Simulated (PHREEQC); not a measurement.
PHREEQC input (ion-association model, phreeqc.dat):

```
SOLUTION 1
  temp 13
  units mg/L
  pH 4.09
  pe 12.3
  Na 1990
  K 234
  Ca 351
  Mg 296
  Cl 2560
  S(6) 4740 as SO4
  Zn 17.4
END
```

Output:

```
Initial solution 1.

-----------------------------Solution composition------------------------------

	Elements           Molality       Moles

	Ca                8.848e-03   8.848e-03
	Cl                7.295e-02   7.295e-02
	K                 6.046e-03   6.046e-03
	Mg                1.230e-02   1.230e-02
	Na                8.745e-02   8.745e-02
	S(6)              4.985e-02   4.985e-02
	Zn                2.689e-04   2.689e-04

----------------------------Description of solution----------------------------

                                       pH  =   4.090
                                       pe  =  12.300
    Specific Conductance (µS/cm,  13°C)  = 9559
                        Density (g/cm³)  =   1.00804
                               Volume (L)  =   1.00224
                        Activity of water  =   0.996
                 Ionic strength (mol/kgw)  =   1.831e-01
                       Mass of water (kg)  =   1.000e+00
                 Total alkalinity (eq/kg)  =  -1.957e-04
                       Temperature (°C)  =  13.00
                  Electrical balance (eq)  =  -3.612e-02
 Percent error, 100*(Cat-|An|)/(Cat+|An|)  = -13.56
                               Iterations  =   8
                                  Total H  = 1.110126e+02
                                  Total O  = 5.570562e+01

----------------------------Distribution of species----------------------------

                                               Log       Log       Log    mole V
   Species          Molality    Activity  Molality  Activity     Gamma  cm³/mol

   H+              1.011e-04   8.128e-05    -3.995    -4.090    -0.095      0.00
   OH-             6.526e-11   4.688e-11   -10.185   -10.329    -0.144     -4.24
   H2O             5.551e+01   9.962e-01     1.744    -0.002     0.000     18.03
Ca            8.848e-03
   Ca+2            5.563e-03   1.869e-03    -2.255    -2.728    -0.474    -17.55
   CaSO4           3.283e-03   3.424e-03    -2.484    -2.465     0.018      6.96
   CaHSO4+         2.078e-06   1.568e-06    -5.682    -5.805    -0.122     (0)
   CaOH+           5.039e-12   3.801e-12   -11.298   -11.420    -0.122     (0)
Cl            7.295e-02
   Cl-             7.295e-02   5.298e-02    -1.137    -1.276    -0.139     17.90
   ZnCl+           4.757e-06   3.468e-06    -5.323    -5.460    -0.137    -28.45
   ZnCl2           1.754e-07   1.830e-07    -6.756    -6.738     0.018    130.28
   ZnCl3-          1.384e-08   1.009e-08    -7.859    -7.996    -0.137     14.46
   ZnOHCl          8.701e-10   9.076e-10    -9.060    -9.042     0.018     (0)
   ZnCl4-2         7.744e-10   2.427e-10    -9.111    -9.615    -0.504    144.94
H(0)          2.551e-36
   H2              1.276e-36   1.331e-36   -35.894   -35.876     0.018     28.62
K             6.046e-03
   K+              5.697e-03   4.118e-03    -2.244    -2.385    -0.141      8.85
   KSO4-           3.486e-04   2.633e-04    -3.458    -3.580    -0.122     34.02
Mg            1.230e-02
   Mg+2            7.419e-03   2.648e-03    -2.130    -2.577    -0.447    -20.58
   MgSO4           4.881e-03   5.091e-03    -2.311    -2.293     0.018      5.29
   MgOH+           4.933e-11   3.811e-11   -10.307   -10.419    -0.112     (0)
Na            8.745e-02
   Na+             8.309e-02   6.285e-02    -1.080    -1.202    -0.121     -1.67
   NaSO4-          4.360e-03   3.293e-03    -2.360    -2.482    -0.122     17.43
   NaOH            2.824e-22   2.946e-22   -21.549   -21.531     0.018     (0)
O(0)          4.132e-25
   O2              2.066e-25   2.155e-25   -24.685   -24.667     0.018     29.29
S(6)          4.985e-02
   SO4-2           3.672e-02   1.132e-02    -1.435    -1.946    -0.511     13.80
   MgSO4           4.881e-03   5.091e-03    -2.311    -2.293     0.018      5.29
   NaSO4-          4.360e-03   3.293e-03    -2.360    -2.482    -0.122     17.43
   CaSO4           3.283e-03   3.424e-03    -2.484    -2.465     0.018      6.96
   KSO4-           3.486e-04   2.633e-04    -3.458    -3.580    -0.122     34.02
   ZnSO4           9.750e-05   1.017e-04    -4.011    -3.993     0.018     24.03
   HSO4-           9.248e-05   6.977e-05    -4.034    -4.156    -0.122     39.57
   Zn(SO4)2-2      3.180e-05   1.030e-05    -4.498    -4.987    -0.490    -22.08
   CaHSO4+         2.078e-06   1.568e-06    -5.682    -5.805    -0.122     (0)
Zn            2.689e-04
   Zn+2            1.347e-04   4.221e-05    -3.871    -4.375    -0.504    -23.73
   ZnSO4           9.750e-05   1.017e-04    -4.011    -3.993     0.018     24.03
   Zn(SO4)2-2      3.180e-05   1.030e-05    -4.498    -4.987    -0.490    -22.08
   ZnCl+           4.757e-06   3.468e-06    -5.323    -5.460    -0.137    -28.45
   ZnCl2           1.754e-07   1.830e-07    -6.756    -6.738     0.018    130.28
   ZnCl3-          1.384e-08   1.009e-08    -7.859    -7.996    -0.137     14.46
   ZnOHCl          8.701e-10   9.076e-10    -9.060    -9.042     0.018     (0)
   ZnCl4-2         7.744e-10   2.427e-10    -9.111    -9.615    -0.504    144.94
   ZnOH+           2.912e-10   2.197e-10    -9.536    -9.658    -0.122     (0)
   Zn(OH)2         7.652e-14   7.981e-14   -13.116   -13.098     0.018     (0)
   Zn(OH)3-        4.100e-21   3.093e-21   -20.387   -20.510    -0.122     (0)
   Zn(OH)4-2       1.855e-29   6.008e-30   -28.732   -29.221    -0.490     (0)

------------------------------Saturation indices-------------------------------

  Phase               SI** log IAP   log K(286 K,   1 atm)

  Gypsum           -0.09     -4.68   -4.59  CaSO4:2H2O
  H2(g)           -32.81    -35.88   -3.07  H2
  H2O(g)           -1.83     -0.00    1.83  H2O
  Halite           -4.04     -2.48    1.56  NaCl
  O2(g)           -21.87    -24.67   -2.79  O2
  Sylvite          -4.50     -3.66    0.84  KCl
  Zn(OH)2(e)       -7.70      3.80   11.50  Zn(OH)2

**For a gas, SI = log10(fugacity). Fugacity = pressure * phi / 1 atm.
  For ideal gases, phi = 1.
```

This is a speciation only: nothing precipitates in the calculation. Constants without temperature data keep their 25 °C values here. Rows of some solids may be left out of the saturation table. Solids whose constants lack an enthalpy keep their 25 °C log K in the table.
